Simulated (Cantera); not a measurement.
**Gas-phase reforming**

A perfectly stirred reactor is fed with 62.2 % CH₄, 36.1 % H₂O, 1.68 % N₂, at 135 Torr; it is held at 1850 K, and followed from long to short residence time.

Model: GRI-Mech 3.0 (53 species, 325 reactions), integrated in Cantera. GRI-Mech 3.0 stops at C3 and has no aromatics, soot or wall deposition, so with more carbon than oxygen in the feed, carbon stays in small species such as C2H2 where larger ones or solid carbon would form.

```tsv
τ (s)	x CH₄	x H₂O	x CH₂CO	x HCO	x H₂O₂	x H
1.4	0.0141	0.0398	1.05e-5	1.82e-8	<1e-12	0.00103
0.40	0.0252	0.0838	2.73e-5	2.30e-8	<1e-12	0.000971
0.11	0.0458	0.144	5.88e-5	3.80e-8	2.44e-12	0.000869
0.030	0.0861	0.203	9.31e-5	6.74e-8	4.41e-12	0.000730
0.0084	0.161	0.246	0.000106	1.11e-7	5.69e-12	0.000572
0.0023	0.284	0.285	8.76e-5	1.69e-7	6.62e-12	0.000394
0.00064	0.444	0.326	3.35e-5	1.98e-7	6.82e-12	0.000202
```
x: mole fraction; the columns are a selection and need not sum to one.
